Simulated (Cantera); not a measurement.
A freely propagating, adiabatic, planar premixed flame of C₂H₄ : O₂ : N₂ = 1 : 3.26 : 12.3 (molar parts), equivalence ratio 0.92, unburnt at 523 K and 3.70 bar; mixture-averaged transport, grid criteria slope 0.08 and curve 0.16, no radiation.

Cantera simulation using GRI-Mech 3.0 (53 species, 325 reactions); the numbers are that mechanism's predictions, not measurements. GRI-Mech 3.0 was tuned for natural gas; its chemistry of ethylene as a main component is partial and can be far from experiment. Burning velocities carry a grid error of a few per cent, more on coarse grids.

x: mole fraction of selected species; z is measured from the peak of heat release.

| z (mm) | T (K) | u (m/s) | x C₂H₄ | x O₂ | x CH₂CO | x NO₂ | x HCO | x CH₄ |
|---|---|---|---|---|---|---|---|---|
| -0.230 | 523 | 1.50 | 0.0604 | 0.197 | <1e-8 | <1e-8 | <1e-8 | 6.80e-8 |
| -0.153 | 523 | 1.50 | 0.0603 | 0.197 | 5.84e-8 | <1e-8 | <1e-8 | 8.66e-7 |
| -0.115 | 526 | 1.51 | 0.0602 | 0.196 | 7.48e-7 | <1e-8 | <1e-8 | 5.87e-6 |
| -0.0766 | 543 | 1.56 | 0.0598 | 0.195 | 8.79e-6 | 1.80e-8 | <1e-8 | 3.77e-5 |
| -0.0383 | ? | 2.29 | 0.0517 | 0.175 | 0.000374 | 1.84e-7 | 1.42e-6 | 0.000462 |
| -0.0192 | ? | 3.58 | 0.0321 | 0.137 | 0.00194 | 1.05e-7 | 4.10e-5 | 0.00118 |
| 0 | ? | 4.93 | 0.00932 | 0.0925 | 0.00277 | 2.33e-8 | 0.000105 | 0.00107 |
| 0.0192 | 1880 | 5.67 | 0.000917 | 0.0633 | 0.000929 | <1e-8 | 4.80e-5 | 0.000304 |
| 0.0383 | 1971 | 5.93 | 3.52e-5 | 0.0494 | 0.000124 | 1.09e-8 | 7.01e-6 | 3.70e-5 |
| 0.0766 | 2063 | 6.15 | 3.34e-8 | 0.0392 | 1.05e-6 | 1.56e-8 | 2.57e-7 | 2.69e-7 |
| 0.153 | 2170 | 6.42 | <1e-8 | 0.0329 | <1e-8 | 2.28e-8 | 1.14e-7 | <1e-8 |
| 0.306 | 2279 | 6.69 | <1e-8 | 0.0285 | <1e-8 | 3.75e-8 | 4.85e-8 | <1e-8 |
| 0.613 | 2369 | 6.91 | <1e-8 | 0.0248 | <1e-8 | 6.34e-8 | 1.85e-8 | <1e-8 |

Q: Complete the blanks.

A: 
- -0.0383, T (K): 785
- -0.0192, T (K): 1208
- 0, T (K): 1643
